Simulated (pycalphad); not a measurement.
CALPHAD calculation (pycalphad, COST 507 light-alloy database (1999)), 1 atm. No gas phase is included, though pure Mn would boil below 2350 K. The data set is of 1999 and partly superseded. Kinetics are ignored, which matters at the lower temperatures.

Mn-96.1Si (at.%): equilibrium cooling sequence

```csv
T (K),phases above,phases below
1667.1,liquid,diamond (Si) + liquid
1417.1,diamond (Si) + liquid,diamond (Si) + MN11SI19
```

Changes were sought between steps of 100 K, so a narrower field can be missed.

Database names, with the compositions (at.%) that they take in these runs: MN11SI19: Si 63 Mn 37.
